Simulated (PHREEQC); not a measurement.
Dissolve 0.11 mol/kgw HF, 0.022 mol/kgw (CH3)4NF, 1.2e-06 mol/kgw H4SiO4, 8.7e-05 mol/kgw H3PO4 and 0.035 mol/kgw Na2CO3 at 20 °C. Closed to the air; pH follows from the charge balance.

The numbers come from PHREEQC with the ion-association model, wateq4f.dat.

Precipitation was switched off in this run.

### Question
Order these F species by the share of F that they hold, largest first: NaF, HF2-, HF, H2F2, F-.

### Answer
F- (62 %), HF (20 %), HF2- (13 %), H2F2 (3.5 %), NaF (1.5 %)

The pH is 3.50 and the ionic strength 0.0905 mol/kgw. (CH3)4N+ isn't in the database: it is added as a free cation with an ion size of 4 Å. H3PO4, which wateq4f.dat lacks, is added to it with the constant of phreeqc.dat. SiF6-2 is the database's only silicon fluoride.
